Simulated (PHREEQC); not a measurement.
Predominance of Si at 10 °C: total Si 6e-06 mol/kgw, Cl 0.00078, in an inert sodium salt; pH is set by adding NaOH or an inert acid, and the ionic strength runs from 0.0034 to 0.34 mol/kgw over the map. No CO2 enters from the air. The second axis is log10 of total F in mol/kgw; Si is present as Si, under 0.21 atm of O2. Only these solids could form: Quartz.  Each point names the form that holds most of the Si.

Equilibrium calculation in PHREEQC: ion-association model, wateq4f.dat.

```
log total F | pH from 4 to 13 in steps of 0.75
    -1 | 3331111122222
 -1.33 | 3331111122222
 -1.67 | 3311111122222
    -2 | 3111111112222
 -2.33 | 3111111112222
 -2.67 | 1111111112222
    -3 | 1111111112222
 -3.33 | 1111111112222
 -3.67 | 1111111112222
    -4 | 1111111112222
 -4.33 | 1111111112222
 -4.67 | 1111111112222
    -5 | 1111111112222
```

Key: 1 = H4SiO4 (aq), 2 = H3SiO4-, 3 = SiF6-2.

Phases and species missing from the database can't appear, and slow reactions may keep a real system off this map. Away from 25 °C the constants follow the database's enthalpies or fits; those with neither stay at their 25 °C values. SiF6-2 is the database's only silicon fluoride.
